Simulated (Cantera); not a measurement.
Standard-state values (1 bar) from the NASA 1993 polynomials, evaluated with Cantera. Values are per mole of reaction as written; species without (g) are pure solids or liquids, kept so even where they would boil at 1 bar.

**Question.** Between 773 and 1973 K, where is each reaction favourable under standard conditions?
- N₂O(g) + CaO = 2 NO(g) + Ca
- N₂(g) + 2 CaO = 2 Ca(g) + 2 NO(g)

**Answer.** 
- N₂O(g) + CaO = 2 NO(g) + Ca: ΔG° is 577 kJ at 773 K and 331 kJ at 1973 K; it stays positive (K < 1). ΔH° is 735 kJ and ΔS° 205 J/K at 1973 K.
- N₂(g) + 2 CaO = 2 Ca(g) + 2 NO(g): ΔG° is 1456 kJ at 773 K and 947 kJ at 1973 K; it stays positive (K < 1). ΔH° is 1757 kJ and ΔS° 411 J/K at 1973 K.
